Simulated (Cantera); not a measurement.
Cantera with NASA thermochemical tables; ideal gases at 1 bar, condensed phases pure. Values are per mole of reaction as written; species without (g) are pure solids or liquids, kept so even where they would boil at 1 bar.

Task: Between 1073 and 1273 K, where is each reaction favourable under standard conditions?
- 2 NF3(g) + 3 Mg ⇌ 3 MgF2 + N2(g)
- 2 N(g) + 3 MgF2 ⇌ 3 Mg + 2 NF3(g)

Result: 
- 2 NF3(g) + 3 Mg ⇌ 3 MgF2 + N2(g): ΔG° is -2848 kJ at 1073 K and -2798 kJ at 1273 K; it stays negative (K > 1). ΔH° is -3114 kJ and ΔS° -249 J/K at 1273 K.
- 2 N(g) + 3 MgF2 ⇌ 3 Mg + 2 NF3(g): ΔG° is 2033 kJ at 1073 K and 2009 kJ at 1273 K; it stays positive (K < 1). ΔH° is 2159 kJ and ΔS° 118 J/K at 1273 K.
